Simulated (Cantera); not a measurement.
A Cantera script and what it prints.

```python
import numpy as np
import cantera as ct

gas_names = """
    N2O N2
""".split()
cond_names = """
    Hg(cr) Hg(L) HgO(s)
""".split()


def load(file, names, dense=False):
    # The tables refer to 1 bar. Condensed volumes are neglected.
    table = {s.name: s for s in ct.Species.list_from_file(file)}
    out = []
    for n in names:
        d = dict(table[n].input_data)
        d["thermo"] = dict(d["thermo"], **{"reference-pressure": 1e5})
        if dense:
            d["equation-of-state"] = {"model": "constant-volume", "density": "1e6 g/cm^3"}
        out.append(ct.Species.from_dict(d))
    return out


species = {s.name: s for s in load("nasa_gas.yaml", gas_names) + load("nasa_condensed.yaml", cond_names)}
# Each term lists the table entries of one substance; the one whose range holds T is used.
reactions = {
    'N2O(g) + Hg = HgO + N2(g)':
        [(-1, ['N2O']), (-1, ['Hg(cr)', 'Hg(L)']), (1, ['HgO(s)']), (1, ['N2'])],
}


def pick(names, T):
    return next(species[n] for n in names if species[n].thermo.min_temp <= T <= species[n].thermo.max_temp)


results = []
for label, terms in reactions.items():
    print(label)
    print("     T/K   dH/kJ  dS/(J/K)   dG/kJ   log10 K")
    for T in [300, 448, 473, 498, 523, 548, 573, 598, 623, 648, 673, 698]:
        used = [(nu, pick(names, T)) for nu, names in terms]
        dH = sum(nu * s.thermo.h(T) for nu, s in used) / 1e6
        dS = sum(nu * s.thermo.s(T) for nu, s in used) / 1e3
        dG = dH - T * dS / 1e3
        logK = -dG * 1e6 / (ct.gas_constant * T * np.log(10))
        results.append((label, T, dH, dS, dG, logK, [s.name for _, s in used]))
        print(f"{T:8g} {dH:8.1f} {dS:8.1f} {dG:8.1f} {logK:8.2f}")
```

It prints:

```
N2O(g) + Hg = HgO + N2(g)
     T/K   dH/kJ  dS/(J/K)   dG/kJ   log10 K
     300   -172.4    -34.1   -162.1    28.23
     448   -171.3    -31.2   -157.3    18.34
     473   -171.1    -30.8   -156.5    17.29
     498   -170.9    -30.4   -155.8    16.34
     523   -170.7    -30.0   -155.0    15.48
     548   -170.5    -29.6   -154.3    14.71
     573   -170.3    -29.2   -153.5    14.00
     598   -170.1    -28.9   -152.8    13.35
     623   -169.9    -28.5   -152.1    12.75
     648   -169.6    -28.2   -151.4    12.20
     673   -169.4    -27.8   -150.7    11.70
     698   -169.2    -27.5   -150.0    11.22
```

Source: NASA polynomial tables (part measured, part estimated), evaluated in Cantera. Condensed species are held in their standard states even where they would react or evaporate.
